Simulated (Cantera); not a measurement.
Feed: 1 mol acetone, 0.52 mol O2, equilibrated at 2098 K and 75.0 Torr.

Cantera equilibrium calculation (NASA polynomials, part measured and part estimated; ideal gas, pure solids and liquids). The feed counts by its element totals alone. The numbers say what is thermodynamically allowed, not how fast it happens.

```csv
species,before,after
H2,0.588,0.592
CO,0.403,0.393
H2O,1.92e-6,0.00636
H,0.00746,1.01e-8
C2H2 (acetylene),0.000840,1.25e-9
CO2,2.67e-7,0.00552
CH4,1.15e-5,0.00263
"C(graphite), mol",0.951,1.01
```
Gas species are given as mole fractions.

Task: Name the change that produced these shifts.
A. temperature from 2098 K to 2473.15 K
B. temperature from 2098 K to 1023.15 K
C. acetone replaced by n-butane
D. pressure from 75.0 Torr to 1.00 Torr

Result: B, temperature from 2098 K to 1023.15 K
